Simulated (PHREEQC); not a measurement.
Solution (25 °C): 0.15 mol/kgw HF, 0.017 mol/kgw NH4HF2 and 0.012 mol/kgw H3PO4. It is in equilibrium with CO2 at log p = -1 (atm). Otherwise closed; pH follows from the charge balance.

All values are PHREEQC results (ion-association model, phreeqc.dat), not measurements.

| quantity | before | after |
|---|---|---|
| pH | 2.05 | 2.13 |
| ionic strength (mol/kgw) | 0.0272 | 0.0255 |
| HF (mol/kgw) | 0.154 | 0.150 |
| F- (mol/kgw) | 0.0136 | 0.0158 |
| HF2- (mol/kgw) | 0.00804 | 0.00909 |
| H3PO4 (mol/kgw) | 0.00637 | 0.000583 |

**Question.** What was changed between the two runs?
A. diluted 2-fold with water
B. diluted 5-fold with water
C. HF replaced by NaHF2 at the same molality
D. diluted 100-fold with water
E. H3PO4 from 0.012 to 0.0012 mol/kgw

**Answer.** E, H3PO4 from 0.012 to 0.0012 mol/kgw

This is a speciation only: nothing precipitates in the calculation.
